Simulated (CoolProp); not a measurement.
A single-stage vapour-compression cycle with R1234yf: evaporating at 235.15 K (dew point), condensing at 298.15 K (bubble point), superheat 0 K, subcooling 0 K, compressor efficiency 0.6, no pressure losses. Each further row changes one setting.

Model: reference Helmholtz-energy equation of state, Lemmon 2022, in CoolProp.

| case | cooling COP | pressure ratio | discharge temperature (K) | refrigerating effect (kJ/kg) | volumetric capacity (kJ/m³) |
|---|---|---|---|---|---|
| as stated | ___ | 9.97 | 323.5 | 104 | 432 |
| evaporating temperature 240.15 K | 1.77 | 7.89 | 320.4 | 108 | 554 |
| condensing temperature 293.15 K | ___ | 8.64 | 317.8 | 111 | 460 |
| subcooling 5 K | 1.65 | 9.97 | 323.5 | 111 | 460 |
| superheat 10 K | 1.58 | 9.97 | 334.6 | 112 | ___ |
| compressor efficiency 0.5 | 1.29 | 9.97 | 336.6 | 104 | 432 |

Problem. Some entries are withheld; supply them.

Solution. 
- as stated, cooling COP: 1.55
- condensing temperature 293.15 K, cooling COP: 1.76
- superheat 10 K, volumetric capacity (kJ/m³): 443
